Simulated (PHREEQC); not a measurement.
## Copper plating or etch bath

Dissolve 0.18 mol/kgw CuSO4 and 0.014 mol/kgw H3BO3 at 25 °C. Closed to the air; pH follows from the charge balance.

Equilibrium calculation in PHREEQC: ion-association model, wateq4f.dat.

**Question.** Give the saturation index SI = log(IAP/K) of Antlerite (Cu3(OH)4SO4), Chalcanthite (CuSO4:5H2O), before anything precipitates. Which could form?

**Answer.** Antlerite +2.95; Chalcanthite -0.68. Supersaturated: Antlerite. (pH 4.45.)

A positive SI says that a solid can form, not how fast.
